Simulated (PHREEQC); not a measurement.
# Copper plating or etch bath (model solution)

Dissolve 0.043 mol Cu(BF4)2, 0.0001 mol HNO3 and 0.012 mol NaCl per kg of water at 20 °C. Closed to the air; pH follows from the charge balance.

Model: ion-association model, wateq4f.dat, run in PHREEQC.

**Question.** Give the saturation index SI = log(IAP/K) of Cu(OH)2 (Cu(OH)2), Tenorite (CuO), Atacamite (Cu2(OH)3Cl), CuF2:2H2O (CuF2:2H2O), Halite (NaCl), before anything precipitates. Which could form?

**Answer.** Cu(OH)2 -5.32; Tenorite -4.30; Atacamite -5.29; CuF2:2H2O -2.64; Halite -5.67. All of them are undersaturated. (pH 2.66.)

Real BF4- forms and hydrolyses slowly; the run takes it at equilibrium.
